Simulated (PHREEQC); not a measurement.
A solution holds 0.84 mol KCl, 0.0029 mol Na2B4O7 and 9.5e-05 mol H4SiO4 per kg of water, at 25 °C. It is in equilibrium with CO2 at log p = -3.4 (atm). Otherwise closed; pH follows from the charge balance.

Computed with PHREEQC (Pitzer model, pitzer.dat).

### Question
Give the saturation index SI = log(IAP/K) of Boric_acid,s (B(OH)3), NaBO2:4H2O (NaBO2:4H2O), Sylvite (KCl), K2B4O7:4H2O (K2B4O7:4H2O), Nahcolite (NaHCO3), before anything precipitates. Which could form?

### Answer
Boric_acid,s -2.06; NaBO2:4H2O -5.64; Sylvite -1.48; K2B4O7:4H2O -5.87; Nahcolite -4.77. All of them are undersaturated. (pH 8.47.)
